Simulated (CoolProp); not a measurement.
The fluid at 365.74 K and 5.78 MPa flows at 1.9 m/s in a round tube of 50 mm bore and 15 µm roughness, fully developed (64/Re and Nu = 3.66 if laminar; Colebrook and Gnielinski if turbulent). The same conditions are run with several fluids, on thermodynamics alone (safety and materials aside).

Values from CoolProp's reference Helmholtz-energy equation of state of each fluid (C3F8 (R218): Lemmon 2006; nitrogen: Span 2000; R143a: Lemmon and Jacobsen 2000; CHF3 (R23): Penoncello 2003; sulfur hexafluoride: Guder 2009).

**Question.** Rank C3F8 (R218), nitrogen, R143a, CHF3 (R23), sulfur hexafluoride by Reynolds number, highest first.

**Answer.** sulfur hexafluoride (1520000), C3F8 (R218) (1240000), R143a (1160000), CHF3 (R23) (798000), nitrogen (231000)

```
fluid                Darcy friction factor  pressure drop (Pa/m)  heat-transfer coefficient (W/(m² K))  mass flow (kg/h)
-------------------  ---------------------  --------------------  ------------------------------------  ----------------
C3F8 (R218)                         0.0155                   535                                  3210             12800
nitrogen                            0.0174                  33.0                                   268               705
R143a                               0.0156                   286                                  4180              6820
CHF3 (R23)                          0.0158                  98.2                                   770              2310
sulfur hexafluoride                 0.0154                   252                                  1860              6080
```

Transport values come from each fluid's own correlations; those of C3F8 (R218), R143a are estimates that may be off by 10 % or more.
